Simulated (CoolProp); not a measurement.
The fluid at 293.15 K and 17.2 MPa (liquid) is heated at constant pressure to 320.6 K. The same conditions are run with several fluids, on thermodynamics alone (safety and materials aside).

Values from CoolProp's reference Helmholtz-energy equation of state of each fluid (carbonyl sulfide: Lemmon 2006; isobutane: Bücker 2006; R115: Lemmon 2016; CHF3 (R23): Penoncello 2003; CH3F (R41): Lemmon 2006).

```csv
fluid,heat (kJ/kg),final phase,final density (kg/m³)
carbonyl sulfide,34.6,liquid,990
isobutane,64.6,liquid,557
R115,27.6,liquid,1340
CHF3 (R23),41.1,supercritical,946
CH3F (R41),66.6,supercritical,608
```
